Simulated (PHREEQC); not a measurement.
Predominance of Cu at 25 °C: total Cu 9e-06 mol/kgw, in an inert sodium salt; pH is set by adding NaOH or an inert acid, and the ionic strength runs from 0.0010 to 0.53 mol/kgw over the map. No CO2 enters from the air. The second axis is log10 of total C(4) in mol/kgw; Cu is present as Cu(2), under 0.21 atm of O2. The run lets Tenorite, Malachite precipitate or redissolve, and no other solid.  Each point names the form that holds most of the Cu.

All values are PHREEQC results (ion-association model, wateq4f.dat), not measurements.

**Question.** Which form predominates at each of these points? (1) pH 4, log total C(4) -2.5; (2) pH 9.25, log total C(4) -5.5; (3) pH 10, log total C(4) -4.5; (4) pH 4.75, log total C(4) -3.5.

**Answer.** (1) Cu+2; (2) Tenorite (solid); (3) Tenorite (solid); (4) Cu+2.

Phases and species missing from the database can't appear, and slow reactions may keep a real system off this map.
